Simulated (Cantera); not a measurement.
A perfectly stirred reactor is fed with 7.81 % C2H6, 17.1 % O2, 75.1 % N2, equivalence ratio 1.6, at 10.0 bar; it is adiabatic with a 350 K inlet, and is followed from long to short residence time, starting on the burning branch (τ in s: 0.19, 0.08, 0.034, 0.015, 0.0062, 0.0026, 0.0011, 0.00048, 0.0002, 8.7e-05, 3.7e-05).

Detailed kinetics in Cantera: GRI-Mech 3.0 (53 species, 325 reactions).

x: mole fraction; the columns are a selection and need not sum to one.

| τ (s) | T (K) | x C2H6 | x O2 | x CH2O | x NO | x H2O2 | x HO2 | x CH3 |
|---|---|---|---|---|---|---|---|---|
| 0.19 | 1829 | 3.74e-6 | 0.000137 | 2.06e-6 | 8.05e-7 | ? | 5.14e-8 | 5.23e-5 |
| 0.080 | 1836 | 8.04e-6 | 0.000290 | 3.84e-6 | 8.77e-7 | ? | 1.13e-7 | 8.11e-5 |
| 0.034 | 1841 | 1.67e-5 | 0.000592 | 7.06e-6 | 9.10e-7 | ? | 2.47e-7 | 0.000121 |
| 0.015 | 1841 | 3.32e-5 | 0.00112 | 1.24e-5 | 8.91e-7 | ? | 5.28e-7 | 0.000170 |
| 0.0062 | 1833 | 6.93e-5 | 0.00212 | 2.20e-5 | 8.22e-7 | ? | 1.23e-6 | 0.000234 |
| 0.0026 | 1814 | 0.000142 | 0.00373 | 3.71e-5 | 7.25e-7 | ? | 2.95e-6 | 0.000301 |
| 0.0011 | 1780 | 0.000293 | 0.00632 | 6.36e-5 | 5.91e-7 | ? | 7.30e-6 | 0.000366 |
| 0.00048 | 1725 | 0.000646 | 0.0110 | 0.000125 | 3.75e-7 | ? | 1.89e-5 | 0.000426 |
| 0.00020 | 350 | 0.0781 | 0.171 | <1e-12 | <1e-12 | <1e-12 | <1e-12 | <1e-12 |
| 8.7e-5 | 350 | 0.0781 | 0.171 | <1e-12 | <1e-12 | <1e-12 | <1e-12 | <1e-12 |
| 3.7e-5 | 350 | 0.0781 | 0.171 | <1e-12 | <1e-12 | <1e-12 | <1e-12 | <1e-12 |

**Question.** What belongs in the gaps?

**Answer.** 
- 0.19, x H2O2: 3.71e-9
- 0.080, x H2O2: 8.33e-9
- 0.034, x H2O2: 1.85e-8
- 0.015, x H2O2: 3.94e-8
- 0.0062, x H2O2: 8.99e-8
- 0.0026, x H2O2: 2.04e-7
- 0.0011, x H2O2: 4.59e-7
- 0.00048, x H2O2: 1.04e-6
